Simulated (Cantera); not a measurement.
A freely propagating, adiabatic, planar premixed flame of CO : H₂ : CH₄ : O₂ : N₂ = 1 : 0.09 : 0.068 : 0.681 : 2.93 (molar parts), equivalence ratio 1.0, unburnt at 550 K and 1.00 atm; mixture-averaged transport, grid criteria slope 0.08 and curve 0.16, no radiation.

Detailed kinetics in Cantera: GRI-Mech 3.0 (53 species, 325 reactions). Burning velocities carry a grid error of a few per cent, more on coarse grids.

### Question
Predict: laminar burning velocity; thermal thickness; peak x(H₂O₂); peak x(O); peak x(CH₂O).

### Answer
```
Property                     Value
------------------------  --------
laminar burning velocity  140 cm/s
thermal thickness         0.573 mm
peak x(H₂O₂)               2.65e-5
peak x(O)                   0.0127
peak x(CH₂O)              0.000140
```
